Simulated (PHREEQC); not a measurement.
Part of a PHREEQC output (ion-association model, phreeqc.dat) (species under 1e-09 mol/kgw left out):

```
Initial solution 1.

-----------------------------Solution composition------------------------------

	Elements           Molality       Moles

	B                 1.400e-02   1.400e-02
	K                 1.410e-04   1.410e-04
	Na                2.100e-01   2.100e-01
	P                 4.700e-05   4.700e-05

----------------------------Description of solution----------------------------

                                       pH  =  13.137      Charge balance
                                       pe  =   4.000
    Specific Conductance (µS/cm,  25°C)  = 38689
                        Density (g/cm³)  =   1.00692
                               Volume (L)  =   1.00209
                        Activity of water  =   0.993
                 Ionic strength (mol/kgw)  =   2.103e-01
                       Mass of water (kg)  =   1.000e+00
                 Total alkalinity (eq/kg)  =   2.101e-01
                       Temperature (°C)  =  25.00
                  Electrical balance (eq)  =  -6.593e-13
 Percent error, 100*(Cat-|An|)/(Cat+|An|)  =  -0.00
                               Iterations  =  10
                                  Total H  = 1.112364e+02
                                  Total O  = 5.574441e+01

----------------------------Distribution of species----------------------------

                                               Log       Log       Log    mole V
   Species          Molality    Activity  Molality  Activity     Gamma  cm³/mol

   OH-             1.960e-01   1.378e-01    -0.708    -0.861    -0.153     -3.48
   H2O             5.551e+01   9.929e-01     1.744    -0.003     0.000     18.07
B             1.400e-02
   H2BO3-          1.400e-02   1.042e-02    -1.854    -1.982    -0.128     (0)
   H3BO3           1.259e-06   1.321e-06    -5.900    -5.879     0.021     39.23
K             1.410e-04
   K+              1.410e-04   9.982e-05    -3.851    -4.001    -0.150      9.35
Na            2.100e-01
   Na+             2.100e-01   1.565e-01    -0.678    -0.805    -0.128     -0.92
   NaHPO4-         1.473e-07   1.095e-07    -6.832    -6.961    -0.129     48.58
P             4.700e-05
   PO4-3           4.563e-05   2.217e-06    -4.341    -5.654    -1.313    -19.82
   HPO4-2          1.226e-06   3.587e-07    -5.912    -6.445    -0.534      8.32
   NaHPO4-         1.473e-07   1.095e-07    -6.832    -6.961    -0.129     48.58

------------------------------Saturation indices-------------------------------

  Phase               SI** log IAP   log K(298 K,   1 atm)

  H2(g)           -34.32    -37.42   -3.10  H2
  H2O(g)           -1.51     -0.00    1.50  H2O
  O2(g)           -14.65    -17.54   -2.89  O2

**For a gas, SI = log10(fugacity). Fugacity = pressure * phi / 1 atm.
  For ideal gases, phi = 1.
```

Q: What share of the P does its main species hold, and what mean charge does dissolved P carry?

A: PO4-3 holds 97 % of the P; over all its species the charge per P is -2.97.

No solid was allowed to form. Rows of some solids may be left out of the saturation table. The pe isn't typed and stays at its default of 4, so the indices of metals, sulfur and redox gases mean little. The printed conductance leaves out ions that have no diffusion coefficient in the database.
